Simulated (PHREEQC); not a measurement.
PHREEQC input (ion-association model, phreeqc.dat):

```
SOLUTION 1
  temp 25
  units mol/kgw
  pH 7 charge
  F 0.1556
  Si 0.0044
  N(-3) 0.0088
  B 0.0023
  Cl 0.0081
END
```

Output:

```
Initial solution 1.

-----------------------------Solution composition------------------------------

	Elements           Molality       Moles

	B                 2.300e-03   2.300e-03
	Cl                8.100e-03   8.100e-03
	F                 1.556e-01   1.556e-01
	N(-3)             8.800e-03   8.800e-03
	Si                4.400e-03   4.400e-03

----------------------------Description of solution----------------------------

                                       pH  =   1.798      Charge balance
                                       pe  =   4.000
    Specific Conductance (µS/cm,  25°C)  = 7086
                        Density (g/cm³)  =   0.99881
                               Volume (L)  =   1.00488
                        Activity of water  =   0.997
                 Ionic strength (mol/kgw)  =   3.144e-02
                       Mass of water (kg)  =   1.000e+00
                 Total alkalinity (eq/kg)  =  -1.549e-01
                       Temperature (°C)  =  25.00
                  Electrical balance (eq)  =  -1.736e-11
 Percent error, 100*(Cat-|An|)/(Cat+|An|)  =  -0.00
                               Iterations  =  18
                                  Total H  = 1.111780e+02
                                  Total O  = 5.550622e+01

----------------------------Distribution of species----------------------------

                                               Log       Log       Log    mole V
   Species          Molality    Activity  Molality  Activity     Gamma  cm³/mol

   H+              1.824e-02   1.591e-02    -1.739    -1.798    -0.059      0.00
   OH-             7.543e-13   6.345e-13   -12.122   -12.198    -0.075     -3.94
   H2O             5.551e+01   9.973e-01     1.744    -0.001     0.000     18.07
B             2.300e-03
   BF4-            2.292e-03   1.942e-03    -2.640    -2.712    -0.072     (0)
   BF3OH-          7.606e-06   6.444e-06    -5.119    -5.191    -0.072     (0)
   BF2(OH)2-       9.377e-08   7.945e-08    -7.028    -7.100    -0.072     (0)
   H3BO3           5.389e-09   5.429e-09    -8.268    -8.265     0.003     39.23
   BF(OH)3-        1.183e-11   1.002e-11   -10.927   -10.999    -0.072     (0)
   H2BO3-          2.318e-16   1.964e-16   -15.635   -15.707    -0.072     (0)
Cl            8.100e-03
   Cl-             8.100e-03   6.829e-03    -2.092    -2.166    -0.074     18.21
F             1.556e-01
   HF              1.098e-01   1.106e-01    -0.959    -0.956     0.003     12.50
   F-              5.513e-03   4.638e-03    -2.259    -2.334    -0.075     -1.18
   SiF6-2          4.400e-03   2.308e-03    -2.357    -2.637    -0.280     43.12
   HF2-            2.324e-03   1.969e-03    -2.634    -2.706    -0.072     22.20
   BF4-            2.292e-03   1.942e-03    -2.640    -2.712    -0.072     (0)
   BF3OH-          7.606e-06   6.444e-06    -5.119    -5.191    -0.072     (0)
   BF2(OH)2-       9.377e-08   7.945e-08    -7.028    -7.100    -0.072     (0)
   BF(OH)3-        1.183e-11   1.002e-11   -10.927   -10.999    -0.072     (0)
H(0)          3.557e-15
   H2              1.779e-15   1.792e-15   -14.750   -14.747     0.003     28.61
N(-3)         8.800e-03
   NH4+            8.800e-03   7.337e-03    -2.056    -2.134    -0.079     18.08
   NH3             2.609e-10   2.628e-10    -9.583    -9.580     0.003     24.42
O(0)          0.000e+00
   O2              0.000e+00   0.000e+00   -62.892   -62.889     0.003     30.40
Si            4.400e-03
   SiF6-2          4.400e-03   2.308e-03    -2.357    -2.637    -0.280     43.12
   H4SiO4          2.351e-12   2.368e-12   -11.629   -11.626     0.003     52.08
   H3SiO4-         2.598e-20   2.195e-20   -19.585   -19.659    -0.073     28.11
   H2SiO4-2        1.768e-31   9.384e-32   -30.752   -31.028    -0.275     (0)

------------------------------Saturation indices-------------------------------

  Phase               SI** log IAP   log K(298 K,   1 atm)

  Chalcedony       -8.07    -11.62   -3.55  SiO2
  H2(g)           -11.65    -14.75   -3.10  H2
  H2O(g)           -1.50     -0.00    1.50  H2O
  NH3(g)          -11.38     -9.58    1.80  NH3
  O2(g)           -60.00    -62.89   -2.89  O2
  Quartz           -7.64    -11.62   -3.98  SiO2
  SiO2(a)          -8.91    -11.62   -2.71  SiO2

**For a gas, SI = log10(fugacity). Fugacity = pressure * phi / 1 atm.
  For ideal gases, phi = 1.
```

No solid was allowed to form. SiF6-2 is the database's only silicon fluoride. Real BF4- forms and hydrolyses slowly; the run takes it at equilibrium. Rows of some solids may be left out of the saturation table. The pe isn't typed and stays at its default of 4, so the indices of metals, sulfur and redox gases mean little. The printed conductance leaves out ions that have no diffusion coefficient in the database.
